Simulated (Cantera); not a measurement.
Feed: 1 mol SiC, 2.2 mol CO2, 13 mol N2, at 10.0 mbar.

These are equilibrium values from Cantera (NASA tables, ideal gas, pure condensed phases), not measurements of a reactor. Candidate condensed phases: C, Si, SiC, SiO2, Si2N2O, Si3N4; 34 gas species. N2 is the only nitrogen source here; it is nearly inert below about 1500 K, so the nitride shown seldom forms there in practice. Mutual solubility and eutectic melting of coexisting phases are not modelled. The tables hold silica as quartz up to 1696 K and as liquid above; real silica turns to tridymite and cristobalite and melts near 1996 K. Equilibrium is a limit: real reactors are often held back by kinetics, nucleation or transport.

Q: What share of the Si ends up in condensed phases as a function of T (K), at 973, 1073, 1173, 1273, 1373, 1473, 1573, 1673, 1773, 1873, 1973, 2073, 2173, 2273?

A: 
| T (K) | Si condensed (%) | as |
|---|---|---|
| 973 | 100.0 | SiO2(β-quartz) |
| 1073 | 100.0 | SiO2(β-quartz) |
| 1173 | 100.0 | SiO2(β-quartz) + Si2N2O(s) |
| 1273 | 100.0 | SiO2(β-quartz) + Si2N2O(s) |
| 1373 | 100.0 | SiO2(β-quartz) + Si2N2O(s) |
| 1473 | 99.2 | SiO2(β-quartz) + Si2N2O(s) |
| 1573 | 88.4 | SiO2(β-quartz) + Si2N2O(s) |
| 1673 | 20.0 | SiO2(β-quartz) |
| 1773 | 19.8 | SiO2(condensed) |
| 1873 | 18.6 | SiO2(condensed) |
| 1973 | 13.5 | SiO2(condensed) |
| 2073 | 0.0 | - |
| 2173 | 0.0 | - |
| 2273 | 0.0 | - |
